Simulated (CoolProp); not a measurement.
Acetone at 298.15 K and 4.49 MPa is throttled through a valve to 2.12 MPa with no heat exchange. Each further row changes one setting.

Values from CoolProp's reference Helmholtz-energy equation of state, Lemmon 2006. It is a short technical equation, of lower accuracy than the large ones.

```json
[
 {"case": "as stated", "temperature change (K)": "(withheld)", "final density (kg/m³)": "(withheld)"},
 {"case": "outlet pressure 0.636 MPa", "temperature change (K)": "(withheld)", "final density (kg/m³)": "(withheld)"},
 {"case": "outlet pressure 2.76 MPa", "temperature change (K)": "(withheld)", "final density (kg/m³)": "(withheld)"}
]
```

Fill in the missing entries.


- as stated, temperature change (K): +0.8
- as stated, final density (kg/m³): 786
- outlet pressure 0.636 MPa, temperature change (K): +1.3
- outlet pressure 0.636 MPa, final density (kg/m³): 784
- outlet pressure 2.76 MPa, temperature change (K): +0.6
- outlet pressure 2.76 MPa, final density (kg/m³): 787
